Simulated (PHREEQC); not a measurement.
Part of a PHREEQC output (ion-association model, phreeqc.dat) (species under 1e-09 mol/kgw left out):

```
Initial solution 1.

-----------------------------Solution composition------------------------------

	Elements           Molality       Moles

	Ba                6.505e-06   6.505e-06
	Ca                5.566e-04   5.566e-04
	Cl                9.932e-04   9.932e-04
	K                 6.268e-11   6.268e-11
	Mg                1.041e-03   1.041e-03
	Na                2.036e-03   2.036e-03
	O(0)              1.488e-05   1.488e-05
	S(6)              2.562e-03   2.562e-03

----------------------------Description of solution----------------------------

                                       pH  =   3.280
                                       pe  =  10.100
    Specific Conductance (µS/cm,  20°C)  = 706
                        Density (g/cm³)  =   0.99856
                               Volume (L)  =   1.00182
                        Activity of water  =   1.000
                 Ionic strength (mol/kgw)  =   8.916e-03
                       Mass of water (kg)  =   1.000e+00
                 Total alkalinity (eq/kg)  =  -6.482e-04
                       Temperature (°C)  =  20.00
                  Electrical balance (eq)  =  -2.238e-04
 Percent error, 100*(Cat-|An|)/(Cat+|An|)  =  -2.08
                               Iterations  =   4
                                  Total H  = 1.110131e+02
                                  Total O  = 5.551648e+01

---------------------------------Redox couples---------------------------------

	Redox couple             pe  Eh (volts)

	O(-2)/O(0)          17.3794      1.0109

----------------------------Distribution of species----------------------------

                                               Log       Log       Log    mole V
   Species          Molality    Activity  Molality  Activity     Gamma  cm³/mol

   H+              5.719e-04   5.248e-04    -3.243    -3.280    -0.037      0.00
   H2O             5.551e+01   9.999e-01     1.744    -0.000     0.000     18.05
Ba            6.505e-06
   Ba+2            4.307e-06   2.921e-06    -5.366    -5.534    -0.169    -12.85
   BaSO4           2.197e-06   2.202e-06    -5.658    -5.657     0.001     (0)
Ca            5.566e-04
   Ca+2            4.730e-04   3.243e-04    -3.325    -3.489    -0.164    -18.02
   CaSO4           8.329e-05   8.346e-05    -4.079    -4.078     0.001      7.30
   CaHSO4+         2.963e-07   2.688e-07    -6.528    -6.571    -0.042     (0)
Cl            9.932e-04
   Cl-             9.932e-04   9.001e-04    -3.003    -3.046    -0.043     17.96
Mg            1.041e-03
   Mg+2            8.584e-04   5.919e-04    -3.066    -3.228    -0.161    -21.45
   MgSO4           1.826e-04   1.830e-04    -3.738    -3.738     0.001      5.63
Na            2.036e-03
   Na+             2.022e-03   1.837e-03    -2.694    -2.736    -0.042     -1.67
   NaSO4-          1.473e-05   1.340e-05    -4.832    -4.873    -0.041     14.40
O(0)          1.488e-05
   O2              7.440e-06   7.456e-06    -5.128    -5.128     0.001     29.98
S(6)          2.562e-03
   SO4-2           2.203e-03   1.504e-03    -2.657    -2.823    -0.166     14.02
   MgSO4           1.826e-04   1.830e-04    -3.738    -3.738     0.001      5.63
   CaSO4           8.329e-05   8.346e-05    -4.079    -4.078     0.001      7.30
   HSO4-           7.600e-05   6.895e-05    -4.119    -4.161    -0.042     39.96
   NaSO4-          1.473e-05   1.340e-05    -4.832    -4.873    -0.041     14.40
   BaSO4           2.197e-06   2.202e-06    -5.658    -5.657     0.001     (0)
   CaHSO4+         2.963e-07   2.688e-07    -6.528    -6.571    -0.042     (0)

------------------------------Saturation indices-------------------------------

  Phase               SI** log IAP   log K(293 K,   1 atm)

  Barite            1.54     -8.36   -9.89  BaSO4
  Gypsum           -1.73     -6.31   -4.58  CaSO4:2H2O
  H2(g)           -26.80    -29.89   -3.09  H2
  H2O(g)           -1.63     -0.00    1.63  H2O
  Halite           -7.35     -5.78    1.57  NaCl
  O2(g)            -2.27     -5.13   -2.85  O2
  Sylvite         -14.17    -13.30    0.87  KCl

**For a gas, SI = log10(fugacity). Fugacity = pressure * phi / 1 atm.
  For ideal gases, phi = 1.
```

Task: What share of the Mg does its main species hold, and what mean charge does dissolved Mg carry?

Result: Mg+2 holds 82 % of the Mg; over all its species the charge per Mg is 1.65.

Precipitation was switched off in this run. Saturation is exceeded, for instance for Barite; the values hold only as long as no solid forms. Rows of some solids may be left out of the saturation table.
